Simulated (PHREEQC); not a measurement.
Part of a PHREEQC output (ion-association model, phreeqc.dat) (species under 1e-09 mol/kgw left out):

```
Initial solution 1.

-----------------------------Solution composition------------------------------

	Elements           Molality       Moles

	F                 1.300e-01   1.300e-01
	Na                2.300e-03   2.300e-03
	P                 2.300e-03   2.300e-03

----------------------------Description of solution----------------------------

                                       pH  =   2.018      Charge balance
                                       pe  =   4.000
    Specific Conductance (µS/cm,  30°C)  = 4438
                        Density (g/cm³)  =   0.99690
                               Volume (L)  =   1.00599
                        Activity of water  =   0.998
                 Ionic strength (mol/kgw)  =   1.291e-02
                       Mass of water (kg)  =   1.000e+00
                 Total alkalinity (eq/kg)  =  -1.300e-01
                       Temperature (°C)  =  30.00
                  Electrical balance (eq)  =   6.490e-17
 Percent error, 100*(Cat-|An|)/(Cat+|An|)  =   0.00
                               Iterations  =  10
                                  Total H  = 1.111470e+02
                                  Total O  = 5.551542e+01

----------------------------Distribution of species----------------------------

                                               Log       Log       Log    mole V
   Species          Molality    Activity  Molality  Activity     Gamma  cm³/mol

   H+              1.061e-02   9.598e-03    -1.974    -2.018    -0.044      0.00
   H2O             5.551e+01   9.976e-01     1.744    -0.001     0.000     18.09
F             1.300e-01
   HF              1.143e-01   1.147e-01    -0.942    -0.940     0.001     12.71
   F-              8.194e-03   7.275e-03    -2.086    -2.138    -0.052     -1.21
   HF2-            3.727e-03   3.318e-03    -2.429    -2.479    -0.050     22.34
   NaF             8.531e-06   8.556e-06    -5.069    -5.068     0.001      7.44
Na            2.300e-03
   Na+             2.291e-03   2.044e-03    -2.640    -2.690    -0.050     -1.12
   NaF             8.531e-06   8.556e-06    -5.069    -5.068     0.001      7.44
P             2.300e-03
   H3PO4           1.315e-03   1.319e-03    -2.881    -2.880     0.001     47.66
   H2PO4-          9.847e-04   8.804e-04    -3.007    -3.055    -0.049     33.18
   HPO4-2          9.214e-09   5.854e-09    -8.036    -8.233    -0.197      6.85

------------------------------Saturation indices-------------------------------

  Phase               SI** log IAP   log K(303 K,   1 atm)

  H2(g)           -12.10    -15.21   -3.11  H2
  H2O(g)           -1.38     -0.00    1.38  H2O
  O2(g)           -57.45    -60.38   -2.93  O2

**For a gas, SI = log10(fugacity). Fugacity = pressure * phi / 1 atm.
  For ideal gases, phi = 1.
```

Q: What share of the P does its main species hold, and what mean charge does dissolved P carry?

A: H3PO4 holds 57 % of the P; over all its species the charge per P is -0.43.

Precipitation was switched off in this run. Rows of some solids may be left out of the saturation table. The pe isn't typed and stays at its default of 4, so the indices of metals, sulfur and redox gases mean little. The printed conductance leaves out ions that have no diffusion coefficient in the database.
